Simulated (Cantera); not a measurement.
# Adiabatic ignition

An adiabatic, constant-pressure homogeneous reactor starts with 7.75 % C2H4, 19.4 % O2, 72.9 % N2, equivalence ratio 1.2, at 1750 K and 9.87 atm.

Detailed kinetics in Cantera: GRI-Mech 3.0 (53 species, 325 reactions). GRI-Mech 3.0 was tuned for natural gas; its chemistry of ethylene as a main component is partial and can be far from experiment. Above 3000 K some thermodynamic fits are extrapolated.

| t (s) | T (K) | x C2H4 | x O2 | x C2H2 | x OH | x CH2CO | x CH2O | x HCN |
|---|---|---|---|---|---|---|---|---|
| 1.00e-6 | 1753 | 0.0751 | 0.191 | 0.000276 | 0.000142 | 0.000824 | 0.000319 | 7.25e-11 |
| 2.55e-6 | 2871 | <1e-12 | 0.0206 | <1e-12 | 0.0245 | <1e-12 | 7.37e-9 | 9.35e-8 |
| 6.52e-6 | 3098 | <1e-12 | 0.0146 | <1e-12 | 0.0223 | <1e-12 | 7.59e-9 | 1.09e-8 |
| 1.66e-5 | 3155 | <1e-12 | 0.0124 | <1e-12 | 0.0208 | <1e-12 | 8.08e-9 | 2.44e-8 |
| 4.25e-5 | 3148 | <1e-12 | 0.0112 | <1e-12 | 0.0200 | <1e-12 | 8.32e-9 | 3.85e-8 |
| 0.000108 | 3141 | <1e-12 | 0.0104 | <1e-12 | 0.0193 | <1e-12 | 8.50e-9 | 4.96e-8 |
| 0.000277 | 3140 | <1e-12 | 0.0103 | <1e-12 | 0.0192 | <1e-12 | 8.53e-9 | 5.12e-8 |
| 0.000707 | 3140 | <1e-12 | 0.0103 | <1e-12 | 0.0192 | <1e-12 | 8.53e-9 | 5.12e-8 |
| 0.00181 | 3140 | <1e-12 | 0.0103 | <1e-12 | 0.0192 | <1e-12 | 8.53e-9 | 5.12e-8 |
| 0.00461 | 3140 | <1e-12 | 0.0103 | <1e-12 | 0.0192 | <1e-12 | 8.53e-9 | 5.12e-8 |
| 0.0118 | 3140 | <1e-12 | 0.0103 | <1e-12 | 0.0192 | <1e-12 | 8.53e-9 | 5.12e-8 |
| 0.0300 | 3140 | <1e-12 | 0.0103 | <1e-12 | 0.0192 | <1e-12 | 8.53e-9 | 5.12e-8 |
| 0.0767 | 3140 | <1e-12 | 0.0103 | <1e-12 | 0.0192 | <1e-12 | 8.53e-9 | 5.12e-8 |
| 0.196 | 3140 | <1e-12 | 0.0103 | <1e-12 | 0.0192 | <1e-12 | 8.53e-9 | 5.12e-8 |
| 0.500 | 3140 | <1e-12 | 0.0103 | <1e-12 | 0.0192 | <1e-12 | 8.53e-9 | 5.12e-8 |
x: mole fraction; the columns are a selection and need not sum to one.

| Property | Result |
|---|---|
| time of steepest temperature rise | 1.79 µs |
| temperature at 0.500 s | 3140 K |
| equilibrium temperature | 3140 K |
| x(C2H4) at 0.500 s | <1e-12 (gas-phase equilibrium <1e-12) |
| x(O2) at 0.500 s | 0.0103 (gas-phase equilibrium 0.0103) |
| x(C2H2) at 0.500 s | <1e-12 (gas-phase equilibrium <1e-12) |
